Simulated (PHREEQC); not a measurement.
Predominance of As at 25 °C: total As 0.004 mol/kgw, P 0.035, in an inert sodium salt; pH is set by adding NaOH or an inert acid, and the ionic strength runs from 0.22 to 0.54 mol/kgw over the map. No CO2 enters from the air. The second axis is pe, inside the stability field of water, with full redox equilibrium. Solids allowed: Arsenolite, As_native. Others were left out.  Each point names the form that holds most of the As.

Computed with PHREEQC (ion-association model, wateq4f.dat).

Question: Which form predominates at each of these points? (1) pH 5, pe 6.5 (Eh 0.38 V); (2) pH 4, pe 12.5 (Eh 0.74 V); (3) pH 3, pe 3.5 (Eh 0.21 V); (4) pH 7, pe -5.5 (Eh -0.33 V); (5) pH 8, pe 5 (Eh 0.30 V); (6) pH 4, pe -2.5 (Eh -0.15 V); (7) pH 13, pe 0.5 (Eh 0.03 V).

Answer: (1) H2AsO4-; (2) H2AsO4-; (3) H3AsO3 (aq); (4) As_native (solid); (5) HAsO4-2; (6) As_native (solid); (7) AsO4-3.

Phases and species missing from the database can't appear, and slow reactions may keep a real system off this map. H3PO4, which wateq4f.dat lacks, is added to it with the constant of phreeqc.dat.
